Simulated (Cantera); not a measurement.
Cantera run:

```python
import numpy as np
import cantera as ct

gas_names = """
    C CCL CCLF3 CCL2 CCL2F2 CCL3 CCL3F CCL4 CF CF2 CF3 CF4 C2 C2CL2 C2CL4 C2CL6 C2F2 C2F4 C3 C4 C5 CL
    CLF CLF3 CL2 F F2
""".split()
cond_names = """
    C(gr)
""".split()


def load(file, names, dense=False):
    # The tables refer to 1 bar. Condensed volumes are neglected.
    table = {s.name: s for s in ct.Species.list_from_file(file)}
    out = []
    for n in names:
        d = dict(table[n].input_data)
        d["thermo"] = dict(d["thermo"], **{"reference-pressure": 1e5})
        if dense:
            d["equation-of-state"] = {"model": "constant-volume", "density": "1e6 g/cm^3"}
        out.append(ct.Species.from_dict(d))
    return out


gas = ct.Solution(thermo="ideal-gas", species=load("nasa_gas.yaml", gas_names))
cond = {s.name: ct.Solution(thermo="fixed-stoichiometry", species=[s], name=s.name)
        for s in load("nasa_condensed.yaml", cond_names, dense=True)}
atoms = {
    'CCl4': {'C': 1, 'CL': 4},
    'F2': {'F': 2},
}
top_T = {'C(gr)': 4500}  # K; cautious upper limits of use, not melting points


def equilibrate(T, P, feed):
    n = {}
    for name, mol in feed.items():
        for a, k in atoms[name].items():
            n[a] = n.get(a, 0.0) + k * mol
    gas.TPX = T, P, n
    mass = sum(n.values()) * gas.mean_molecular_weight
    gas.equilibrate("TP")
    valid = [c for c in cond.values() if c.min_temp <= T <= top_T.get(c.name, c.max_temp)]
    mix = ct.Mixture([(gas, mass / gas.mean_molecular_weight)] + [(c, 0.0) for c in valid])
    mix.T, mix.P = T, P
    mix.equilibrate("TP", solver="vcs", rtol=1e-11, max_steps=5000)
    return mix


results = []
feed = {'CCl4': 1, 'F2': 0.15}  # mol
P = 100000  # Pa
for T in [2323, 2373, 2423, 2473, 2523, 2573, 2623, 2673]:
    mix = equilibrate(T, P, feed)
    results.append((T, P, feed, dict(zip(mix.species_names, mix.species_moles))))

top = {s: max(r[3][s] / sum(r[3][g] for g in gas_names) for r in results) for s in gas_names}
cols = sorted((s for s in top if top[s] > 0.001), key=lambda s: -top[s])[:7]
seen = [c for c in cond_names if any(r[3].get(c, 0) > 1e-12 for r in results)]
print("log10 of partial pressures in bar; condensed amounts in mol")
print(f"{'T/K':>10s}" + "".join(f"{s[:9]:>10s}" for s in cols + seen))
for T, P, feed, n in results:
    ng = sum(n[g] for g in gas_names)
    print(f"{T:10.4g}" + "".join(f"{np.log10(max(n[s] / ng * P / 1e5, 1e-99)):10.3f}" for s in cols)
          + "".join(f"{n.get(c, 0):10.4g}" for c in seen))
```

It prints:

```
log10 of partial pressures in bar; condensed amounts in mol
       T/K        CL       CL2         F       CF2       CF4       CLF     CCLF3     C(gr)
      2323    -0.086    -0.834    -2.280    -1.927    -1.940    -2.795    -2.779    0.9031
      2373    -0.072    -0.927    -2.152    -1.842    -2.027    -2.778    -2.893    0.8996
      2423    -0.062    -1.023    -2.035    -1.772    -2.135    -2.770    -3.023    0.8964
      2473    -0.054    -1.118    -1.929    -1.720    -2.267    -2.772    -3.172    0.8941
      2523    -0.048    -1.213    -1.836    -1.686    -2.425    -2.783    -3.340    0.8931
      2573    -0.043    -1.307    -1.754    -1.668    -2.609    -2.803    -3.526    0.8936
      2623    -0.040    -1.399    -1.683    -1.667    -2.815    -2.830    -3.728    0.8957
      2673    -0.037    -1.489    -1.621    -1.678    -3.039    -2.864    -3.943     0.899
```

Method: chemical equilibrium by Gibbs-energy minimisation in Cantera with the NASA 1993 tables (ideal gas, pure condensed phases). The tables' values for CCl are old estimates; treat these amounts as uncertain. Gases not in the tables: C2F6 and larger saturated fluorocarbons.
